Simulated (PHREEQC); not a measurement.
Part of a PHREEQC output (ion-association model, phreeqc.dat) (species under 1e-09 mol/kgw left out):

```
Initial solution 1.

-----------------------------Solution composition------------------------------

	Elements           Molality       Moles

	F                 4.100e-03   4.100e-03
	Na                1.100e-03   1.100e-03
	P                 1.400e-01   1.400e-01
	Si                1.100e-04   1.100e-04

----------------------------Description of solution----------------------------

                                       pH  =   1.678      Charge balance
                                       pe  =   4.000
    Specific Conductance (µS/cm,  80°C)  = 20829
                        Density (g/cm³)  =   0.97906
                               Volume (L)  =   1.03552
                        Activity of water  =   0.997
                 Ionic strength (mol/kgw)  =   2.529e-02
                       Mass of water (kg)  =   1.000e+00
                 Total alkalinity (eq/kg)  =  -1.430e-01
                       Temperature (°C)  =  80.00
                  Electrical balance (eq)  =   4.952e-15
 Percent error, 100*(Cat-|An|)/(Cat+|An|)  =   0.00
                               Iterations  =  12
                                  Total H  = 1.114359e+02
                                  Total O  = 5.606666e+01

----------------------------Distribution of species----------------------------

                                               Log       Log       Log    mole V
   Species          Molality    Activity  Molality  Activity     Gamma  cm³/mol

   H+              2.419e-02   2.101e-02    -1.616    -1.678    -0.061      0.00
   H2O             5.551e+01   9.971e-01     1.744    -0.001     0.000     18.54
F             4.100e-03
   HF              4.046e-03   4.070e-03    -2.393    -2.390     0.003     13.90
   F-              5.203e-05   4.363e-05    -4.284    -4.360    -0.076     -2.48
   HF2-            9.025e-07   7.610e-07    -6.045    -6.119    -0.074     22.47
   NaF             2.324e-08   2.338e-08    -7.634    -7.631     0.003      8.44
   SiF6-2          6.129e-09   3.170e-09    -8.213    -8.499    -0.286     42.73
Na            1.100e-03
   Na+             1.100e-03   9.311e-04    -2.959    -3.031    -0.072      0.26
   NaF             2.324e-08   2.338e-08    -7.634    -7.631     0.003      8.44
P             1.400e-01
   H3PO4           1.148e-01   1.154e-01    -0.940    -0.938     0.003     49.08
   H2PO4-          2.523e-02   2.146e-02    -1.598    -1.668    -0.070     31.58
   HPO4-2          1.591e-07   8.227e-08    -6.798    -7.085    -0.286      3.52
Si            1.100e-04
   H4SiO4          1.100e-04   1.106e-04    -3.959    -3.956     0.003     49.37
   SiF6-2          6.129e-09   3.170e-09    -8.213    -8.499    -0.286     42.73

------------------------------Saturation indices-------------------------------

  Phase               SI** log IAP   log K(353 K,   1 atm)

  Chalcedony       -0.94     -3.95   -3.01  SiO2
  H2(g)           -11.58    -14.71   -3.13  H2
  H2O(g)           -0.34     -0.00    0.33  H2O
  O2(g)           -44.88    -47.98   -3.11  O2
  Quartz           -0.66     -3.95   -3.30  SiO2
  SiO2(a)          -1.62     -3.95   -2.33  SiO2

**For a gas, SI = log10(fugacity). Fugacity = pressure * phi / 1 atm.
  For ideal gases, phi = 1.
```

What share of the P does its main species hold, and what mean charge does dissolved P carry?

H3PO4 holds 82 % of the P; over all its species the charge per P is -0.18.

No solid was allowed to form. Away from 25 °C the constants follow the database's enthalpies or fits; those with neither stay at their 25 °C values. SiF6-2 is the database's only silicon fluoride. Rows of some solids may be left out of the saturation table. The pe isn't typed and stays at its default of 4, so the indices of metals, sulfur and redox gases mean little. Solids whose constants lack an enthalpy keep their 25 °C log K in the table.
